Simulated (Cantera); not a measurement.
A Cantera script and what it prints.

```python
import numpy as np
import cantera as ct

gas_names = [...]  # 91 gases of nasa_gas.yaml made of C, Cl, H
cond_names = """
    C(gr) C6H6(L) C7H8(L) C8H18(L),n-octa
""".split()


# ... load() reads the species with a 1 bar reference pressure and builds the phases ...
atoms = {
    'CCl4': {'C': 1, 'CL': 4},
    'HCl': {'H': 1, 'CL': 1},
}
top_T = {'C(gr)': 4500}  # K; cautious upper limits of use, not melting points


# ... equilibrate(T, P, feed) seeds the gas with the atoms and calls Mixture.equilibrate('TP', solver="vcs", rtol=1e-11, max_steps=5000) ...
results = []
feed = {'CCl4': 1, 'HCl': 1.6}  # mol
T = 1598.15  # K
for P in [1, 4.2, 18, 75, 320, 1300, 5600, 24000, 100000]:
    mix = equilibrate(T, P, feed)
    results.append((T, P, feed, dict(zip(mix.species_names, mix.species_moles))))

top = {s: max(r[3][s] / sum(r[3][g] for g in gas_names) for r in results) for s in gas_names}
cols = sorted((s for s in top if top[s] > 1e-05), key=lambda s: -top[s])[:8]
seen = [c for c in cond_names if any(r[3].get(c, 0) > 1e-12 for r in results)]
print("log10 of partial pressures in bar; condensed amounts in mol")
print(f"{'P/Pa':>10s}" + "".join(f"{s[:9]:>10s}" for s in cols + seen))
for T, P, feed, n in results:
    ng = sum(n[g] for g in gas_names)
    print(f"{P:10.4g}" + "".join(f"{np.log10(max(n[s] / ng * P / 1e5, 1e-99)):10.3f}" for s in cols)
          + "".join(f"{n.get(c, 0):10.4g}" for c in seen))
```

Result:

```
log10 of partial pressures in bar; condensed amounts in mol
      P/Pa        CL       CL2       HCL         H      CCL4        H2     C2CL2     C(gr)
         1    -5.146    -8.365    -5.544    -9.046   -20.603    -9.545   -12.945         1
       4.2    -4.524    -7.121    -4.920    -9.044   -18.115    -9.541   -11.700         1
        18    -3.897    -5.866    -4.286    -9.037   -15.605    -9.527   -10.445         1
        75    -3.294    -4.661    -3.657    -9.010   -13.195    -9.474    -9.241         1
       320    -2.722    -3.517    -3.000    -8.925   -10.907    -9.304    -8.097         1
      1300    -2.242    -2.557    -2.346    -8.752    -8.987    -8.957    -7.137    0.9999
      5600    -1.820    -1.713    -1.667    -8.495    -7.300    -8.443    -6.293    0.9999
   2.4e+04    -1.452    -0.975    -1.005    -8.202    -5.824    -7.857    -5.555    0.9999
     1e+05    -1.116    -0.305    -0.369    -7.901    -4.482    -7.256    -4.884    0.9997
```

These are equilibrium values from Cantera (NASA tables, ideal gas, pure condensed phases), not measurements of a reactor.
